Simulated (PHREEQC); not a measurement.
Predominance of Cu at 25 °C: total Cu 0.0006 mol/kgw, P 0.00039, in an inert sodium salt; pH is set by adding NaOH or an inert acid, and the ionic strength runs from 0.10 to 0.25 mol/kgw over the map. No CO2 enters from the air. The second axis is pe, inside the stability field of water, with full redox equilibrium. The run lets Tenorite, Cu3(PO4)2:3H2O, CuMetal, Cuprite precipitate or redissolve, and no other solid.  Each point names the form that holds most of the Cu.

Model: ion-association model, wateq4f.dat, run in PHREEQC.

Q: Which form predominates at each of these points? (1) pH 7, pe 2 (Eh 0.12 V); (2) pH 5, pe -3 (Eh -0.18 V); (3) pH 13, pe -10 (Eh -0.59 V); (4) pH 9, pe 1 (Eh 0.06 V); (5) pH 3, pe 8 (Eh 0.47 V); (6) pH 10, pe 3 (Eh 0.18 V); (7) pH 12, pe 3 (Eh 0.18 V).

A: (1) Cuprite (solid); (2) CuMetal (solid); (3) CuMetal (solid); (4) Cuprite (solid); (5) Cu+2; (6) Tenorite (solid); (7) Tenorite (solid).

Phases and species missing from the database can't appear, and slow reactions may keep a real system off this map. H3PO4, which wateq4f.dat lacks, is added to it with the constant of phreeqc.dat. The database has no phosphate complexes of Cu.
